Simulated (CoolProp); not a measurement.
A single-stage vapour-compression cycle with the fluid: evaporating at 216.15 K (dew point), condensing at 243.15 K (bubble point), superheat 10 K, subcooling 5 K, compressor efficiency 0.7, no pressure losses. The same conditions are run with several fluids, on thermodynamics alone (safety and materials aside).

Values from CoolProp's reference Helmholtz-energy equation of state of each fluid (R1123: Akasaka 2020; hydrogen chloride: Thol 2018; chlorine: Thol 2021; ethylene: Smukala 2000; CH2F2 (R32): Tillner-Roth 1997; R152A: Outcalt 1996).

Q: Rank R1123, hydrogen chloride, chlorine, ethylene, CH2F2 (R32), R152A by cooling COP, highest first.

A: R152A (5.13), R1123 (5.09), CH2F2 (R32) (4.94), chlorine (4.88), hydrogen chloride (4.79), ethylene (4.65)

```tsv
fluid	pressure ratio	discharge temperature (K)	refrigerating effect (kJ/kg)	volumetric capacity (kJ/m³)
R1123	3.20	281.4	201	1140
hydrogen chloride	2.72	326.2	382	3130
chlorine	3.70	349.2	284	351
ethylene	2.31	288.3	355	5060
CH2F2 (R32)	3.57	319.0	361	786
R152A	4.26	296.2	331	213
```
